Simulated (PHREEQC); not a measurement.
H2SO4 is added in steps, without added water, to 1 kg of water holding 3.4 mmol/kgw Na2SiO3, at 25 °C. Oxygen alone is held at its pressure in air (log pO2 = -0.68). No CO2 enters from the air. Solids allowed: SiO2(a), Mirabilite. Others were left out.

Base run: PHREEQC, ion-association model, wateq4f.dat. Each further column changes one thing. The table gives H3SiO4- (mol/kgw).

| H2SO4 added (mol) | base | diluted 100-fold with water | diluted 10-fold with water | diluted 2-fold with water | no solid may form |
|---|---|---|---|---|---|
| 0 | 0.00325 | 1.49e-5 | 0.000289 | 0.00162 | 0.00325 |
| 0.001106 | 0.00320 | 2.82e-12 | 3.96e-11 | 0.00107 | 0.00320 |
| 0.001844 | 0.00279 | 1.77e-12 | 2.14e-11 | 1.14e-9 | 0.00279 |
| 0.00295 | 0.000869 | 1.17e-12 | 1.32e-11 | 1.41e-10 | 0.000876 |
| 0.004056 | 3.32e-10 | 8.96e-13 | 9.75e-12 | 7.86e-11 | 5.83e-10 |
| 0.004794 | 1.61e-10 | 7.80e-13 | 8.37e-12 | 6.16e-11 | 2.82e-10 |
| 0.0059 | 9.27e-11 | 6.57e-13 | 6.96e-12 | 4.71e-11 | 1.63e-10 |

 In at least one series the solution becomes supersaturated in solids that the run did not let form, among them SiO2(a).
